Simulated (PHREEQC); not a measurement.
PHREEQC input (ion-association model, phreeqc.dat):

```
SOLUTION 1
  temp 65
  units mol/kgw
  pH 7 charge
  F 0.0167
  K 0.0017
END
```

Output (species under 1e-10 mol/kgw left out):

```
Initial solution 1.

-----------------------------Solution composition------------------------------

	Elements           Molality       Moles

	F                 1.670e-02   1.670e-02
	K                 1.700e-03   1.700e-03

----------------------------Description of solution----------------------------

                                       pH  =   2.843      Charge balance
                                       pe  =   4.000
    Specific Conductance (µS/cm,  65°C)  = 1623
                        Density (g/cm³)  =   0.98075
                               Volume (L)  =   1.02004
                        Activity of water  =   1.000
                 Ionic strength (mol/kgw)  =   3.228e-03
                       Mass of water (kg)  =   1.000e+00
                 Total alkalinity (eq/kg)  =  -1.500e-02
                       Temperature (°C)  =  65.00
                  Electrical balance (eq)  =  -4.600e-16
 Percent error, 100*(Cat-|An|)/(Cat+|An|)  =  -0.00
                               Iterations  =   8
                                  Total H  = 1.110274e+02
                                  Total O  = 5.550622e+01

----------------------------Distribution of species----------------------------

                                               Log       Log       Log    mole V
   Species          Molality    Activity  Molality  Activity     Gamma  cm³/mol

   H+              1.528e-03   1.437e-03    -2.816    -2.843    -0.027      0.00
   H2O             5.551e+01   9.997e-01     1.744    -0.000     0.000     18.37
F             1.670e-02
   HF              1.329e-02   1.330e-02    -1.876    -1.876     0.000     13.65
   F-              3.050e-03   2.850e-03    -2.516    -2.545    -0.029     -1.94
   HF2-            1.782e-04   1.666e-04    -3.749    -3.778    -0.029     22.59
K             1.700e-03
   K+              1.700e-03   1.589e-03    -2.770    -2.799    -0.029      9.81

------------------------------Saturation indices-------------------------------

  Phase               SI** log IAP   log K(338 K,   1 atm)

  H2(g)           -13.85    -16.99   -3.14  H2
  H2O(g)           -0.61     -0.00    0.61  H2O
  O2(g)           -43.95    -47.02   -3.08  O2

**For a gas, SI = log10(fugacity). Fugacity = pressure * phi / 1 atm.
  For ideal gases, phi = 1.
```

This is a speciation only: nothing precipitates in the calculation. Species that the database lacks are ignored. Constants without temperature data keep their 25 °C values here. Rows of some solids may be left out of the saturation table. The pe isn't typed and stays at its default of 4, so the indices of metals, sulfur and redox gases mean little. The printed conductance leaves out ions that have no diffusion coefficient in the database. Solids whose constants lack an enthalpy keep their 25 °C log K in the table.
